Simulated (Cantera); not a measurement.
## Reactions in the system Ba-H-O

Cantera with NASA thermochemical tables; ideal gases at 1 bar, condensed phases pure. Values are per mole of reaction as written; species without (g) are pure solids or liquids, kept so even where they would boil at 1 bar.

2 H(g) + BaO → Ba + H2O(g)

```
T (K)  ΔH° (kJ)  ΔS° (J/K)  ΔG° (kJ)  log10 K
-----  --------  ---------  --------  -------
300      -129.8      -50.5    -114.6    19.95
675      -139.6      -72.0     -91.0     7.04
750      -141.4      -74.5     -85.5     5.96
825      -143.0      -76.6     -79.8     5.06
900      -144.6      -78.4     -74.0     4.30
975      -146.0      -79.9     -68.1     3.65
```

H2O2(g) + Ba → BaO + H2O(g)

```json
[
 {"T (K)": "300", "ΔH° (kJ)": "-653.6", "ΔS° (J/K)": "-35.9", "ΔG° (kJ)": "-642.8", "log10 K": "111.93"},
 {"T (K)": "675", "ΔH° (kJ)": "-651.5", "ΔS° (J/K)": "-30.8", "ΔG° (kJ)": "-630.7", "log10 K": "48.81"},
 {"T (K)": "750", "ΔH° (kJ)": "-651.4", "ΔS° (J/K)": "-30.7", "ΔG° (kJ)": "-628.4", "log10 K": "43.76"},
 {"T (K)": "825", "ΔH° (kJ)": "-651.5", "ΔS° (J/K)": "-30.8", "ΔG° (kJ)": "-626.1", "log10 K": "39.64"},
 {"T (K)": "900", "ΔH° (kJ)": "-651.6", "ΔS° (J/K)": "-31.0", "ΔG° (kJ)": "-623.8", "log10 K": "36.20"},
 {"T (K)": "975", "ΔH° (kJ)": "-651.9", "ΔS° (J/K)": "-31.2", "ΔG° (kJ)": "-621.4", "log10 K": "33.29"}
]
```
